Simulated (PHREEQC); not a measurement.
PHREEQC input (Pitzer model, pitzer.dat):

```
SOLUTION 1
  temp 55
  units mol/kgw
  pH 7 charge
  C(4) 0.230032
  K 0.23
  Na 6.4e-05
END
```

Output (species under 1e-08 mol/kgw left out):

```
Initial solution 1.

-----------------------------Solution composition------------------------------

	Elements           Molality       Moles

	C(4)              2.300e-01   2.300e-01
	K                 2.300e-01   2.300e-01
	Na                6.400e-05   6.400e-05

----------------------------Description of solution----------------------------

                                       pH  =   7.890      Charge balance
                                       pe  =   4.000
    Specific Conductance (µS/cm,  55°C)  = 36857
                        Density (g/cm³)  =   1.00006
                               Volume (L)  =   1.02290
                        Activity of water  =   0.992
                 Ionic strength (mol/kgw)  =   2.338e-01
                       Mass of water (kg)  =   1.000e+00
                 Total alkalinity (eq/kg)  =   2.301e-01
                       Total CO2 (mol/kg)  =   2.300e-01
                       Temperature (°C)  =  55.00
                  Electrical balance (eq)  =   3.449e-13
 Percent error, 100*(Cat-|An|)/(Cat+|An|)  =   0.00
                               Iterations  =  11
                         Gamma iterations  =   3
                      Osmotic coefficient  =   0.91021
                         Density of water  =   0.98569
                                  Total H  = 1.112351e+02
                                  Total O  = 5.619263e+01

----------------------------Distribution of species----------------------------

                                                    MacInnes  MacInnes
                                MacInnes       Log       Log       Log    mole V
   Species          Molality    Activity  Molality  Activity     Gamma  cm³/mol

   OH-             7.795e-06   5.636e-06    -5.108    -5.249    -0.141     -3.04
   H+              2.006e-08   1.289e-08    -7.698    -7.890    -0.192      0.00
   H2O             5.551e+01   9.925e-01     1.744    -0.003     0.000     18.28
C(4)          2.300e-01
   HCO3-           2.226e-01   1.542e-01    -0.652    -0.812    -0.160     26.67
   CO3-2           3.716e-03   8.134e-04    -2.430    -3.090    -0.660     -0.82
   CO2             3.692e-03   3.779e-03    -2.433    -2.423     0.010     35.92
K             2.300e-01
   K+              2.300e-01   1.632e-01    -0.638    -0.787    -0.149     10.07
Na            6.400e-05
   Na+             6.400e-05   4.854e-05    -4.194    -4.314    -0.120      0.14

------------------------------Saturation indices-------------------------------

  Phase               SI** log IAP   log K(328 K,   1 atm)

  CO2(g)           -0.67     -2.42   -1.75  CO2
  H2O(g)           -0.81     -0.00    0.81  H2O
  Kalicinite       -1.83    -11.77   -9.94  KHCO3
  Nahcolite        -4.55    -15.29  -10.74  NaHCO3
  Natron          -10.93    -11.75   -0.82  Na2CO3:10H2O
  Trona           -15.63    -27.02  -11.38  Na3H(CO3)2:2H2O

**For a gas, SI = log10(fugacity). Fugacity = pressure * phi / 1 atm.
  For ideal gases, phi = 1.
```

Precipitation was switched off in this run. Constants without temperature data keep their 25 °C values here. Rows of some solids may be left out of the saturation table. The pe isn't typed and stays at its default of 4, so the indices of metals, sulfur and redox gases mean little. Solids whose constants lack an enthalpy keep their 25 °C log K in the table.
